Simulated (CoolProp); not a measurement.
The fluid at 266.53 K and 2.57 MPa is throttled through a valve to 0.809 MPa with no heat exchange. The same conditions are run with several fluids, on thermodynamics alone (safety and materials aside).

Computed with CoolProp (reference Helmholtz-energy equation of state of each fluid (R407C: Lemmon 2003; n-pentane: Thol 2019; isopentane: Lemmon 2006; C3F8 (R218): Lemmon 2006; R410A: Lemmon 2003)). Blends and air are pseudo-pure fits.

```
fluid        temperature change (K)  final density (kg/m³)
-----------  ----------------------  ---------------------
R407C                    (withheld)                   1260
n-pentane                      +0.8             (withheld)
isopentane                     +0.8             (withheld)
C3F8 (R218)              (withheld)                   1490
R410A                          +0.1             (withheld)
```

Problem. Fill in the missing entries.

Solution. 
- R407C, temperature change (K): +0.3
- n-pentane, final density (kg/m³): 652
- isopentane, final density (kg/m³): 646
- C3F8 (R218), temperature change (K): +0.2
- R410A, final density (kg/m³): 1200
